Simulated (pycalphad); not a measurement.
**Phase fractions of Ti-17.5Si (at.%)**

Computed with pycalphad from the COST 507 light-alloy database (1999), at 1 atm. The database dates from 1999; later assessments differ in places, in temperatures and in the compounds included. Phase fractions are per mole of atoms. Diffusion is slow at the low end, where real alloys seldom reach equilibrium.

```csv
T (K),liquid,SI3TI5,bcc,SITI3,hcp
1840,1.000,-,-,-,-
1760,0.936,0.064,-,-,-
1680,0.861,0.139,-,-,-
1600,-,0.412,0.588,-,-
1520,-,0.420,0.580,-,-
1440,-,-,0.351,0.649,-
1360,-,-,0.339,0.661,-
1280,-,-,0.328,0.672,-
1200,-,-,0.320,0.680,-
1120,-,-,-,0.694,0.306
1040,-,-,-,0.694,0.306
960,-,-,-,0.695,0.305
880,-,-,-,0.695,0.305
800,-,-,-,0.695,0.305
720,-,-,-,0.696,0.304
640,-,-,-,0.696,0.304
560,-,-,-,0.697,0.303
```

Database names, with the compositions (at.%) that they take in these runs: SI3TI5: Ti 64 Si 36; SITI3: Ti 75 Si 25.
